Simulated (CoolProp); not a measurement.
Vapour-liquid equilibrium of R125 (1) + CF3OCH3 (HFE-143m) (2) at 287 K; x and y are mole fractions of (1).

Computed with CoolProp (multi-fluid Helmholtz-energy mixture model, Lemmon 2005 and Akasaka 2012; pair parameters Bell 2016).

```json
[
 {"x": "0.05", "bubble pressure (MPa)": "0.4343", "y at the bubble point": "0.098", "dew pressure at overall composition x (MPa)": "0.4214", "liquid density (mol/L)": "11.25"},
 {"x": "0.2", "bubble pressure (MPa)": "0.5151", "y at the bubble point": "0.344", "dew pressure at overall composition x (MPa)": "0.4644", "liquid density (mol/L)": "11.15"},
 {"x": "0.35", "bubble pressure (MPa)": "0.6012", "y at the bubble point": "0.532", "dew pressure at overall composition x (MPa)": "0.5175", "liquid density (mol/L)": "11.05"},
 {"x": "0.5", "bubble pressure (MPa)": "0.6914", "y at the bubble point": "0.679", "dew pressure at overall composition x (MPa)": "0.5845", "liquid density (mol/L)": "10.93"},
 {"x": "0.65", "bubble pressure (MPa)": "0.7849", "y at the bubble point": "0.796", "dew pressure at overall composition x (MPa)": "0.6715", "liquid density (mol/L)": "10.80"},
 {"x": "0.8", "bubble pressure (MPa)": "0.8814", "y at the bubble point": "0.893", "dew pressure at overall composition x (MPa)": "0.7882", "liquid density (mol/L)": "10.66"},
 {"x": "0.95", "bubble pressure (MPa)": "0.9813", "y at the bubble point": "0.975", "dew pressure at overall composition x (MPa)": "0.9491", "liquid density (mol/L)": "10.49"}
]
```

No azeotrope shows between x = 0.05 and 0.95.

The pair parameters rest on a limited set of measurements; away from them the model extrapolates.
